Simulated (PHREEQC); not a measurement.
Model water analysis in mg/kgw, 65 °C, pH 6.97:

```tsv
constituent	mg/kgw
Na	11800
K	481
Ca	376
Mg	360
Cl	19000
S(6) as SO4	1380
Alkalinity as HCO3	6.11
Sr	24.8
Ba	2.75
```

Valence states are taken as typed.

All values are PHREEQC results (Pitzer model, pitzer.dat), not measurements.

This is a speciation only: nothing precipitates in the calculation.

**Question.** Order these C species by the share of C that they hold, largest first: CO3-2, HCO3-, MgCO3, CO2.

**Answer.** HCO3- (89 %), CO2 (10 %), CO3-2 (0.36 %), MgCO3 (0.17 %)

The pH is 6.97 and the ionic strength 0.609 mol/kgw. Examples of supersaturated solids here: Barite. Others may be too. At this temperature some constants are extrapolated from 25 °C, and those without enthalpy data are left unchanged.
